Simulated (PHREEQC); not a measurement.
Synthetic water in mg/kgw, 25 °C, pH 6.95:

| constituent | mg/kgw |
|---|---|
| Na | 1420 |
| K | 17.3 |
| Ca | 574 |
| Mg | 159 |
| Cl | 3690 |
| S(6) as SO4 | 146 |
| Alkalinity as HCO3 | 1.84 |
| Br | 123 |
| Sr | 34.1 |
| Ba | 2.75 |

Valence states are taken as typed.

Equilibrium calculation in PHREEQC: Pitzer model, pitzer.dat.

The ionic strength comes out as 0.130 mol/kgw, the specific conductance comes out as 10900 µS/cm and the density comes out as 1.002 g/cm³. The osmotic coefficient is 0.906 and the charge-balance error comes out as -1.8 %.

```json
[
 {"species": "Cl-", "molality": "0.104", "activity": "0.0780", "log γ": "-0.125"},
 {"species": "Na+", "molality": "0.0618", "activity": "0.0479", "log γ": "-0.110"},
 {"species": "Ca+2", "molality": "0.0143", "activity": "0.00501", "log γ": "-0.456"},
 {"species": "Mg+2", "molality": "0.00654", "activity": "0.00239", "log γ": "-0.438"},
 {"species": "Br-", "molality": "0.00154", "activity": "0.00117", "log γ": "-0.121"},
 {"species": "SO4-2", "molality": "0.00152", "activity": "0.000334", "log γ": "-0.658"}
]
```

No solid was allowed to form. Saturation is exceeded, for instance for Barite; the values hold only as long as no solid forms.
